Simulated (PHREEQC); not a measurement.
Predominance of As at 25 °C: total As 3e-05 mol/kgw, in an inert sodium salt; pH is set by adding NaOH or an inert acid, and the ionic strength runs from 0.010 to 0.15 mol/kgw over the map. No CO2 enters from the air. The second axis is pe, inside the stability field of water, with full redox equilibrium. The run lets Arsenolite, As_native precipitate or redissolve, and no other solid.  Each point names the form that holds most of the As.

Model: ion-association model, wateq4f.dat, run in PHREEQC.

### Question
At pe = 1, how does the predominant form change with pH (grid from 1 to 13, step 1)?

### Answer
As_native (solid) at pH 1; H3AsO3 (aq) at pH 2 to 6; H2AsO4- at pH 7; HAsO4-2 at pH 8 to 11; AsO4-3 at pH 12 to 13.

### Question
At pe = -10, how does the predominant form change with pH (grid from 11 to 13, step 1)?

### Answer
As_native (solid) at pH 11; H2AsO3- at pH 12; AsO4-3 at pH 13.

Phases and species missing from the database can't appear, and slow reactions may keep a real system off this map.
